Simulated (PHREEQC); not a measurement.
Make-up at 58 °C: 0.0059 mol/kgw HNO3 and 0.0028 mol/kgw MgCl2. Closed to the air; pH follows from the charge balance.

Model: ion-association model, wateq4f.dat, run in PHREEQC.

| quantity | before | after |
|---|---|---|
| pH | 2.28 | 6.37 |
| SI of Brucite (Mg(OH)2) | -13.07 | -4.85 |

Problem. Name the change that produced these shifts.
A. HNO3 from 0.0059 to 0.0295 mol/kgw
B. HNO3 from 0.0059 to 0.059 mol/kgw
C. diluted 5-fold with water
D. MgCl2 from 0.0028 to 0.014 mol/kgw
E. HNO3 left out

Solution. E, HNO3 left out

No solid was allowed to form. Constants without temperature data keep their 25 °C values here.
